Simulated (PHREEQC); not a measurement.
Dissolve 0.00011 mol/kgw KOH, 1.2e-05 mol/kgw H4SiO4 and 0.011 mol/kgw KH2PO4 at 35 °C. Closed to the air; pH follows from the charge balance.

Model: ion-association model, phreeqc.dat, run in PHREEQC.

Task: Give the saturation index SI = log(IAP/K) of Quartz (SiO2), Chalcedony (SiO2), SiO2(a) (SiO2), before anything precipitates. Which could form?

Result: Quartz -1.08; Chalcedony -1.48; SiO2(a) -2.29. All of them are undersaturated. (pH 5.12.)
